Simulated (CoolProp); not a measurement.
A single-stage vapour-compression cycle with the fluid: evaporating at 329.15 K (dew point), condensing at 350.15 K (bubble point), superheat 2 K, subcooling 5 K, compressor efficiency 0.8, no pressure losses. The same conditions are run with several fluids, on thermodynamics alone (safety and materials aside).

Values from CoolProp's reference Helmholtz-energy equation of state of each fluid (R141b: Lemmon 2006; R1336mzz(E): Akasaka 2023; R1234ze(Z): Akasaka 2019; chloromethane (R40): Thol 2014; R22: Kamei 1995; n-perfluoropentane: Gao 2022).

Rank R141b, R1336mzz(E), R1234ze(Z), chloromethane (R40), R22, n-perfluoropentane by cooling COP, highest first.

R141b (12.0), R1234ze(Z) (11.6), chloromethane (R40) (11.4), R1336mzz(E) (11.2), n-perfluoropentane (11.1), R22 (9.99)

```
fluid                pressure ratio  discharge temperature (K)  refrigerating effect (kJ/kg)  volumetric capacity (kJ/m³)
-------------------  --------------  -------------------------  ----------------------------  ---------------------------
R141b                          1.78                      354.2                           193                         1920
R1336mzz(E)                    1.73                      350.1                           106                         3820
R1234ze(Z)                     1.73                      353.5                           165                         3650
chloromethane (R40)            1.59                      368.9                           306                         8860
R22                            1.55                      362.3                           124                        12200
n-perfluoropentane             1.80                      350.1                          65.7                         1880
```

The compression ends wet for: R1336mzz(E); n-perfluoropentane.
